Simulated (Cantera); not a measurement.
A Cantera script and what it prints.

```python
import numpy as np
import cantera as ct

gas_names = """
    H HNO HNO2 HNO3 HO2 H2 H2O H2O2 N NH NH2 NH3 NH2OH NO NO2 NO3 N2 N2H2 N2H4 N2O O OH O2 O3 Si SiH
    SiH2 SiH3 SiH4 SiN SiO SiO2 Si2 Si2N Si3
""".split()
cond_names = """
    H2O(s) H2O(L) Si(cr) Si(L) SiO2(Lqz) SiO2(hqz) SiO2(L) Si2N2O(s) Si3N4(a)
""".split()


# ... load() reads the species with a 1 bar reference pressure and builds the phases ...
atoms = {
    'Si3N4': {'Si': 3, 'N': 4},
    'O2': {'O': 2},
    'H2': {'H': 2},
}
top_T = {'Si2N2O(s)': 2100, 'Si3N4(a)': 2400}  # K; cautious upper limits of use, not melting points


# ... equilibrate(T, P, feed) seeds the gas with the atoms and calls Mixture.equilibrate('TP', solver="vcs", rtol=1e-11, max_steps=5000) ...
results = []
P = 11  # Pa
for T in [900, 1000, 1100, 1200, 1300, 1400, 1500, 1600, 1700, 1800, 1900, 2000]:
    for m in [71, 130, 190, 250, 310, 380, 440, 500, 560, 620, 680, 740, 800]:
        feed = {'Si3N4': 1, 'O2': 0.84, 'H2': m}  # mol
        mix = equilibrate(T, P, feed)
        results.append((T, P, feed, dict(zip(mix.species_names, mix.species_moles))))

for T, P, feed, n in results:
    print(f"{T:7g} {feed['H2']:10.4g}  " + (" + ".join(c for c in cond_names if n.get(c, 0) > 1e-12) or "gas only"))
```

It prints:

```
    900         71  SiO2(hqz) + Si2N2O(s)
    900        130  SiO2(hqz) + Si2N2O(s)
    900        190  SiO2(hqz) + Si2N2O(s)
    900        250  SiO2(hqz) + Si2N2O(s)
    900        310  SiO2(hqz) + Si2N2O(s)
    900        380  SiO2(hqz) + Si2N2O(s)
    900        440  SiO2(hqz) + Si2N2O(s)
    900        500  SiO2(hqz) + Si2N2O(s)
    900        560  SiO2(hqz) + Si2N2O(s)
    900        620  SiO2(hqz) + Si2N2O(s)
    900        680  SiO2(hqz) + Si2N2O(s)
    900        740  SiO2(hqz) + Si2N2O(s)
    900        800  SiO2(hqz) + Si2N2O(s)
   1000         71  SiO2(hqz) + Si2N2O(s)
   1000        130  SiO2(hqz) + Si2N2O(s)
   1000        190  SiO2(hqz) + Si2N2O(s)
   1000        250  SiO2(hqz) + Si2N2O(s)
   1000        310  SiO2(hqz) + Si2N2O(s)
   1000        380  SiO2(hqz) + Si2N2O(s)
   1000        440  SiO2(hqz) + Si2N2O(s)
   1000        500  SiO2(hqz) + Si2N2O(s)
   1000        560  SiO2(hqz) + Si2N2O(s)
   1000        620  SiO2(hqz) + Si2N2O(s)
   1000        680  SiO2(hqz) + Si2N2O(s)
   1000        740  SiO2(hqz) + Si2N2O(s)
   1000        800  SiO2(hqz) + Si2N2O(s)
   1100         71  SiO2(hqz) + Si2N2O(s)
   1100        130  SiO2(hqz) + Si2N2O(s)
   1100        190  SiO2(hqz) + Si2N2O(s)
   1100        250  SiO2(hqz) + Si2N2O(s)
   1100        310  SiO2(hqz) + Si2N2O(s)
   1100        380  SiO2(hqz) + Si2N2O(s)
   1100        440  SiO2(hqz) + Si2N2O(s)
   1100        500  SiO2(hqz) + Si2N2O(s)
   1100        560  SiO2(hqz) + Si2N2O(s)
   1100        620  SiO2(hqz) + Si2N2O(s)
   1100        680  SiO2(hqz) + Si2N2O(s)
   1100        740  SiO2(hqz) + Si2N2O(s)
   1100        800  SiO2(hqz) + Si2N2O(s)
   1200         71  SiO2(hqz) + Si2N2O(s)
   1200        130  SiO2(hqz) + Si2N2O(s)
   1200        190  SiO2(hqz) + Si2N2O(s)
   1200        250  SiO2(hqz) + Si2N2O(s)
   1200        310  SiO2(hqz) + Si2N2O(s)
   1200        380  SiO2(hqz) + Si2N2O(s)
   1200        440  SiO2(hqz) + Si2N2O(s)
   1200        500  SiO2(hqz) + Si2N2O(s)
   1200        560  SiO2(hqz) + Si2N2O(s)
   1200        620  SiO2(hqz) + Si2N2O(s)
   1200        680  SiO2(hqz) + Si2N2O(s)
   1200        740  SiO2(hqz) + Si2N2O(s)
   1200        800  SiO2(hqz) + Si2N2O(s)
   1300         71  SiO2(hqz) + Si2N2O(s)
   1300        130  Si2N2O(s)
   1300        190  Si2N2O(s)
   1300        250  Si2N2O(s)
   1300        310  Si2N2O(s)
   1300        380  Si2N2O(s)
   1300        440  Si2N2O(s)
   1300        500  Si2N2O(s)
   1300        560  Si2N2O(s)
   1300        620  Si2N2O(s)
   1300        680  Si2N2O(s)
   1300        740  Si2N2O(s)
   1300        800  Si2N2O(s)
   1400         71  Si2N2O(s)
   1400        130  Si(cr) + Si2N2O(s)
   1400        190  Si(cr) + Si2N2O(s)
   1400        250  Si(cr) + Si2N2O(s)
   1400        310  Si(cr) + Si2N2O(s)
   1400        380  Si(cr)
   1400        440  Si(cr)
   1400        500  Si(cr)
   1400        560  Si(cr)
   1400        620  Si(cr)
   1400        680  Si(cr)
   1400        740  Si(cr)
   1400        800  Si(cr)
   1500         71  Si(cr)
   1500        130  Si(cr)
   1500        190  Si(cr)
   1500        250  Si(cr)
   1500        310  Si(cr)
   1500        380  Si(cr)
   1500        440  Si(cr)
   1500        500  Si(cr)
   1500        560  Si(cr)
   1500        620  Si(cr)
   1500        680  Si(cr)
   1500        740  Si(cr)
   1500        800  Si(cr)
   1600         71  Si(cr)
   1600        130  Si(cr)
   1600        190  Si(cr)
   1600        250  Si(cr)
   1600        310  Si(cr)
   1600        380  Si(cr)
   1600        440  Si(cr)
   1600        500  Si(cr)
   1600        560  Si(cr)
   1600        620  Si(cr)
   1600        680  Si(cr)
   1600        740  Si(cr)
   1600        800  Si(cr)
   1700         71  Si(L)
   1700        130  Si(L)
   1700        190  Si(L)
   1700        250  gas only
   1700        310  gas only
   1700        380  gas only
   1700        440  gas only
   1700        500  gas only
   1700        560  gas only
   1700        620  gas only
   1700        680  gas only
   1700        740  gas only
   1700        800  gas only
   1800         71  gas only
   1800        130  gas only
   1800        190  gas only
   1800        250  gas only
   1800        310  gas only
   1800        380  gas only
   1800        440  gas only
   1800        500  gas only
   1800        560  gas only
   1800        620  gas only
   1800        680  gas only
   1800        740  gas only
   1800        800  gas only
   1900         71  gas only
   1900        130  gas only
   1900        190  gas only
   1900        250  gas only
   1900        310  gas only
   1900        380  gas only
   1900        440  gas only
   1900        500  gas only
   1900        560  gas only
   1900        620  gas only
   1900        680  gas only
   1900        740  gas only
   1900        800  gas only
   2000         71  gas only
   2000        130  gas only
   2000        190  gas only
   2000        250  gas only
   2000        310  gas only
   2000        380  gas only
   2000        440  gas only
   2000        500  gas only
   2000        560  gas only
   2000        620  gas only
   2000        680  gas only
   2000        740  gas only
   2000        800  gas only
```

Cantera equilibrium calculation (NASA polynomials, part measured and part estimated; ideal gas, pure solids and liquids). Mutual solubility and eutectic melting of coexisting phases are not modelled. The tables hold silica as quartz up to 1696 K and as liquid above; real silica turns to tridymite and cristobalite and melts near 1996 K.
